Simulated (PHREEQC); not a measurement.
Solution (20 °C): 0.027 mol/kgw KH2PO4, 0.088 mol/kgw KOH, 0.058 mol/kgw NaCl and 0.013 mol/kgw (CH3)4NF. Closed to the air; pH follows from the charge balance.

All values are PHREEQC results (ion-association model, phreeqc.dat), not measurements.

```
Item                     Result
----------------  -------------
pH                        12.57
ionic strength    0.261 mol/kgw
density             1.009 g/cm³
total alkalinity    88.0 meq/kg
```

```json
[
 {"species": "K+", "molality": "0.115", "activity": "0.0796", "log γ": "-0.159"},
 {"species": "Cl-", "molality": "0.0580", "activity": "0.0405", "log γ": "-0.156"},
 {"species": "Na+", "molality": "0.0577", "activity": "0.0426", "log γ": "-0.132"},
 {"species": "OH-", "molality": "0.0366", "activity": "0.0252", "log γ": "-0.163"},
 {"species": "PO4-3", "molality": "0.0244", "activity": "0.000987", "log γ": "-1.393"},
 {"species": "(CH3)4N+", "molality": "0.0130", "activity": "0.00910", "log γ": "-0.155"},
 {"species": "F-", "molality": "0.0128", "activity": "0.00879", "log γ": "-0.163"},
 {"species": "HPO4-2", "molality": "0.00240", "activity": "0.000656", "log γ": "-0.563"},
 {"species": "NaF", "molality": "0.000203", "activity": "0.000216", "log γ": "0.026"},
 {"species": "KHPO4-", "molality": "0.000139", "activity": "0.000102", "log γ": "-0.136"},
 {"species": "NaHPO4-", "molality": "7.44e-5", "activity": "5.45e-5", "log γ": "-0.136"},
 {"species": "H2PO4-", "molality": "4.02e-9", "activity": "2.94e-9", "log γ": "-0.136"}
]
```

No solid was allowed to form. Species that the database lacks are ignored. (CH3)4N+ isn't in the database: it is added as a free cation with an ion size of 4 Å.
